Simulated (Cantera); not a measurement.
Input (Python, Cantera):

```python
import numpy as np
import cantera as ct

gas = ct.Solution("gri30.yaml")
gas.TPX = 1375, 100000, {'CH4': 1, 'C2H6': 0.3, 'O2': 3.47, 'N2': 13, 'H2O': 0.36}
reactor = ct.IdealGasConstPressureReactor(gas, energy="on", clone=False)
net = ct.ReactorNet([reactor])
net.rtol, net.atol = 1e-08, 1e-16
show = ['CH4', 'C2H6', 'O2', 'HO2', 'H2O2', 'CH2O', 'NO2']
times = np.geomspace(4e-06, 1, 16)

steps = ct.SolutionArray(gas, extra=["t"])
rows = []
print(f"{'t/s':>10s}{'T/K':>9s}{'P/Pa':>11s}" + "".join(f"{s:>11s}" for s in show))
for t in times:
    while net.time < t:
        t_next = net.step()
        steps.append(gas.state, t=t_next)
    rows.append([np.interp(t, steps.t, y) for y in (steps.T, steps.P, *steps(*show).X.T)])
    print(f"{t:10.3e}{rows[-1][0]:9.1f}{rows[-1][1]:11.4g}" + "".join(f"{x:11.3e}" for x in rows[-1][2:]))
rate = np.gradient(steps.T, steps.t)
print("integrator steps:", len(steps.t))
if steps.T.max() > steps.T[0] + 200:
    print(f"time of steepest temperature rise: {steps.t[rate.argmax()]:.4e} s")
gas.TPX = 1375, 100000, {'CH4': 1, 'C2H6': 0.3, 'O2': 3.47, 'N2': 13, 'H2O': 0.36}
gas.equilibrate("HP")
print(f"equilibrium (HP): T = {gas.T:.1f} K  " + "  ".join(f"{s} {gas[s].X[0]:.3e}" for s in show))
```

Output:

```
       t/s      T/K       P/Pa        CH4       C2H6         O2        HO2       H2O2       CH2O        NO2
 4.000e-06   1375.0      1e+05  5.516e-02  1.654e-02  1.914e-01  9.090e-08  2.086e-10  5.620e-08  1.862e-23
 9.161e-06   1374.9      1e+05  5.516e-02  1.654e-02  1.914e-01  5.169e-07  2.283e-09  3.016e-07  1.668e-21
 2.098e-05   1374.8      1e+05  5.516e-02  1.652e-02  1.914e-01  3.110e-06  2.864e-08  1.756e-06  1.660e-19
 4.804e-05   1374.6      1e+05  5.514e-02  1.645e-02  1.913e-01  1.734e-05  3.677e-07  1.427e-05  1.774e-17
 1.100e-04   1375.0      1e+05  5.485e-02  1.598e-02  1.909e-01  8.932e-05  6.374e-06  2.044e-04  4.734e-15
 2.520e-04   1419.9      1e+05  4.804e-02  9.461e-03  1.808e-01  3.621e-04  7.793e-05  3.082e-03  4.685e-12
 5.771e-04   2566.8      1e+05  1.863e-16  2.918e-31  3.593e-02  5.569e-06  1.976e-07  1.123e-10  9.746e-08
 1.322e-03   2643.6      1e+05  2.335e-16  2.395e-31  3.302e-02  6.274e-06  2.615e-07  9.832e-11  6.146e-07
 3.027e-03   2640.0      1e+05  2.401e-16  2.507e-31  3.170e-02  6.041e-06  2.551e-07  9.879e-11  1.510e-06
 6.931e-03   2635.4      1e+05  2.478e-16  2.647e-31  3.020e-02  5.767e-06  2.473e-07  9.946e-11  2.510e-06
 1.587e-02   2633.5      1e+05  2.512e-16  2.709e-31  2.957e-02  5.652e-06  2.439e-07  9.976e-11  2.917e-06
 3.635e-02   2633.4      1e+05  2.515e-16  2.713e-31  2.953e-02  5.645e-06  2.437e-07  9.978e-11  2.942e-06
 8.326e-02   2633.4      1e+05  2.515e-16  2.713e-31  2.953e-02  5.645e-06  2.437e-07  9.978e-11  2.942e-06
 1.907e-01   2633.4      1e+05  2.515e-16  2.713e-31  2.953e-02  5.645e-06  2.437e-07  9.978e-11  2.942e-06
 4.367e-01   2633.4      1e+05  2.515e-16  2.713e-31  2.953e-02  5.645e-06  2.437e-07  9.978e-11  2.942e-06
 1.000e+00   2633.4      1e+05  2.515e-16  2.713e-31  2.953e-02  5.645e-06  2.437e-07  9.978e-11  2.942e-06
integrator steps: 1833
time of steepest temperature rise: 3.4338e-04 s
equilibrium (HP): T = 2633.4 K  CH4 3.386e-16  C2H6 4.527e-31  O2 2.953e-02  HO2 5.645e-06  H2O2 2.437e-07  CH2O 9.978e-11  NO2 2.942e-06
```

Cantera simulation using GRI-Mech 3.0 (53 species, 325 reactions); the numbers are that mechanism's predictions, not measurements.
